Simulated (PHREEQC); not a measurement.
**Brackish or sea water: an equilibrium model**

Synthetic water in mg/kgw, 60 °C, pH 6.81, pe -0.1:

```
constituent         mg/kgw
------------------  ------
Na                    4020
K                     1070
Ca                     195
Mg                    1240
Cl                    9340
S(6) as SO4           2820
Alkalinity as HCO3    12.8
Li                    3.45
Ba                    2.75
Br                    89.5
Fe(2)                 6.43
Sr                     177
```

Cl is adjusted to close the charge balance.
Valence states are taken as typed.

Model: ion-association model, phreeqc.dat, run in PHREEQC.

Precipitation was switched off in this run.

### Question
Predict the ionic strength, specific conductance, density.

### Answer
ionic strength 0.342 mol/kgw; specific conductance 49400 µS/cm; density 0.997 g/cm³.

### Question
In which forms is Fe present?

### Answer
Fe+2 78 %, FeSO4 15 %, FeCl+ 6.6 %, FeOH+ 0.6 % of the Fe.

Examples of supersaturated solids here: Barite, Celestite. Others may be too. At this temperature some constants are extrapolated from 25 °C, and those without enthalpy data are left unchanged.
